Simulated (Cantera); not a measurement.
An isothermal, constant-pressure homogeneous reactor starts with C2H4 : O2 : N2 = 0.0053 : 0.011 : 1 (molar parts), equivalence ratio 1.4, at 1150 K and 0.810 bar.

Computed with Cantera and GRI-Mech 3.0 (53 species, 325 reactions). GRI-Mech 3.0 was tuned for natural gas; its chemistry of ethylene as a main component is partial and can be far from experiment.

Q: Predict: x(C2H4) at 100 s; x(O2) at 100 s; x(CO) at 100 s; x(H2O) at 100 s.

A: 
| Property | Result |
|---|---|
| x(C2H4) at 100 s | 9.68e-8 (gas-phase equilibrium <1e-12) |
| x(O2) at 100 s | 8.94e-8 (gas-phase equilibrium <1e-12) |
| x(CO) at 100 s | 0.00665 (gas-phase equilibrium 0.00502) |
| x(H2O) at 100 s | 0.00748 (gas-phase equilibrium 0.00580) |
